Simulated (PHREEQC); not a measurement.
PHREEQC input (ion-association model, wateq4f.dat):

```
SOLUTION_SPECIES
  PO4-3 + 3H+ = H3PO4  # constants of phreeqc.dat
    -log_k 21.721
    -delta_h -10.1 kJ
SOLUTION 1
  temp 58
  units mmol/kgw
  pH 7 charge
  Se(4) 0.26
  P 0.18
  Cl 3.6
  Na 3.6
END
```

Output (species under 1e-10 mol/kgw left out):

```
Initial solution 1.

-----------------------------Solution composition------------------------------

	Elements           Molality       Moles

	Cl                3.600e-03   3.600e-03
	Na                3.600e-03   3.600e-03
	P                 1.800e-04   1.800e-04
	Se(4)             2.600e-04   2.600e-04

----------------------------Description of solution----------------------------

                                       pH  =   3.441      Charge balance
                                       pe  =   4.000
                        Activity of water  =   1.000
                 Ionic strength (mol/kgw)  =   3.987e-03
                       Mass of water (kg)  =   1.000e+00
                 Total alkalinity (eq/kg)  =  -7.000e-04
                       Temperature (°C)  =  58.00
                  Electrical balance (eq)  =   9.410e-16
 Percent error, 100*(Cat-|An|)/(Cat+|An|)  =   0.00
                               Iterations  =   8
                                  Total H  = 1.110135e+02
                                  Total O  = 5.550772e+01

----------------------------Distribution of species----------------------------

                                               Log       Log       Log    mole V
   Species          Molality    Activity  Molality  Activity     Gamma  cm³/mol

   H+              3.868e-04   3.620e-04    -3.412    -3.441    -0.029      0.00
   OH-             2.479e-10   2.303e-10    -9.606    -9.638    -0.032     (0)
   H2O             5.551e+01   9.999e-01     1.744    -0.000     0.000     18.31
Cl            3.600e-03
   Cl-             3.600e-03   3.345e-03    -2.444    -2.476    -0.032     (0)
Na            3.600e-03
   Na+             3.600e-03   3.349e-03    -2.444    -2.475    -0.031     (0)
   NaHPO4-         2.224e-10   2.072e-10    -9.653    -9.684    -0.031     (0)
P             1.800e-04
   H2PO4-          1.681e-04   1.566e-04    -3.774    -3.805    -0.031     (0)
   H3PO4           1.188e-05   1.189e-05    -4.925    -4.925     0.000     (0)
   HPO4-2          4.222e-08   3.172e-08    -7.374    -7.499    -0.124     (0)
   NaHPO4-         2.224e-10   2.072e-10    -9.653    -9.684    -0.031     (0)
Se(4)         2.600e-04
   HSeO3-          2.187e-04   2.033e-04    -3.660    -3.692    -0.032     (0)
   H2SeO3          4.134e-05   4.138e-05    -4.384    -4.383     0.000     (0)
   SeO3-2          2.377e-09   1.776e-09    -8.624    -8.751    -0.127     (0)

------------------------------Saturation indices-------------------------------

  Phase               SI** log IAP   log K(331 K,   1 atm)

  H2(g)           -14.88    -18.16   -3.28  H2
  H2O(g)           -0.74     -0.00    0.74  H2O
  Halite           -6.60     -4.95    1.65  NaCl
  O2(g)           -43.41    -46.47   -3.06  O2
  SeO2             -7.25    -15.63   -8.38  SeO2

**For a gas, SI = log10(fugacity). Fugacity = pressure * phi / 1 atm.
  For ideal gases, phi = 1.
```

Precipitation was switched off in this run. H3PO4, which wateq4f.dat lacks, is added to it with the constant of phreeqc.dat. At this temperature some constants are extrapolated from 25 °C, and those without enthalpy data are left unchanged. Rows of some solids may be left out of the saturation table. The pe isn't typed and stays at its default of 4, so the indices of metals, sulfur and redox gases mean little. Solids whose constants lack an enthalpy keep their 25 °C log K in the table.
